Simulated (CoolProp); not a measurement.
The fluid at 293.15 K and 0.0207 MPa (gas) is heated at constant pressure to 415.9 K. The same conditions are run with several fluids, on thermodynamics alone (safety and materials aside).

Values from CoolProp's reference Helmholtz-energy equation of state of each fluid (acetone: Lemmon 2006; R114: Platzer 1990; nitrous oxide: Lemmon 2006; R365MFC: Lemmon 2016; R141b: Lemmon 2006). The equations of Platzer and Polt are older, rougher fits.

```
fluid          heat (kJ/kg)  final density (kg/m³)
-------------  ------------  ---------------------
acetone                   …                      …
R114                   91.9                      …
nitrous oxide           114                      …
R365MFC                 134                      …
R141b                     …                      …
```

Q: Some entries are withheld; supply them.

A: 
- acetone, heat (kJ/kg): 181
- acetone, final density (kg/m³): 0.349
- R114, final density (kg/m³): 1.03
- nitrous oxide, final density (kg/m³): 0.264
- R365MFC, final density (kg/m³): 0.889
- R141b, heat (kJ/kg): 103
- R141b, final density (kg/m³): 0.702
